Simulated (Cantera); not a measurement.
Cantera run, input and output.

```python
import numpy as np
import cantera as ct

gas = ct.Solution("gri30.yaml")
gas.TPX = 650, 1000000, {'C2H6': 1, 'O2': 5.74, 'N2': 21.6}
inlet = ct.Reservoir(gas, clone=True)
gas.equilibrate("HP")  # start burning
reactor = ct.IdealGasConstPressureReactor(gas, energy="on", clone=False)
exhaust = ct.Reservoir(gas, clone=True)
tau = [0.23, 0.077, 0.026, 0.009, 0.0031, 0.0011, 0.00036, 0.00012, 4.2e-05][0]
for a, b in ((inlet, reactor), (reactor, exhaust)):
    ct.MassFlowController(a, b, mdot=lambda t: reactor.mass / tau)
net = ct.ReactorNet([reactor])
show = ['C2H6', 'O2', 'H2O2', 'CH2O', 'N2O', 'NO']

rows = []
print(f"{'tau/s':>10s}{'T/K':>9s}" + "".join(f"{s:>11s}" for s in show))
for tau in [0.23, 0.077, 0.026, 0.009, 0.0031, 0.0011, 0.00036, 0.00012, 4.2e-05]:
    net.initial_time = 0.0
    net.advance(30 * tau)
    before = gas.X
    net.advance(40 * tau)
    drift = np.max(np.abs(gas.X - before) / (gas.X + 1e-9))
    rows.append([gas.T, *gas[show].X, drift])
    print(f"{tau:10.3e}{gas.T:9.1f}" + "".join(f"{x:11.3e}" for x in gas[show].X))
```

Result:

```
     tau/s      T/K       C2H6         O2       H2O2       CH2O        N2O         NO
 2.300e-01   1989.0  6.343e-08  7.715e-02  1.657e-07  4.039e-08  7.837e-07  6.468e-04
 7.700e-02   1989.5  1.843e-07  7.734e-02  1.718e-07  1.154e-07  8.283e-07  2.706e-04
 2.600e-02   1988.7  5.152e-07  7.745e-02  1.870e-07  3.078e-07  9.509e-07  1.174e-04
 9.000e-03   1986.3  1.326e-06  7.754e-02  2.229e-07  7.272e-07  1.240e-06  6.106e-05
 3.100e-03   1981.1  3.185e-06  7.769e-02  2.977e-07  1.578e-06  1.798e-06  3.944e-05
 1.100e-03   1971.3  7.079e-06  7.802e-02  4.251e-07  3.300e-06  2.529e-06  2.973e-05
 3.600e-04   1951.2  1.646e-05  7.885e-02  6.438e-07  7.852e-06  3.068e-06  2.183e-05
 1.200e-04   1912.2  3.975e-05  8.087e-02  9.804e-07  2.085e-05  2.910e-06  1.393e-05
 4.200e-05   1830.0  1.184e-04  8.625e-02  1.579e-06  6.610e-05  2.088e-06  6.249e-06
```

Computed with Cantera and GRI-Mech 3.0 (53 species, 325 reactions).
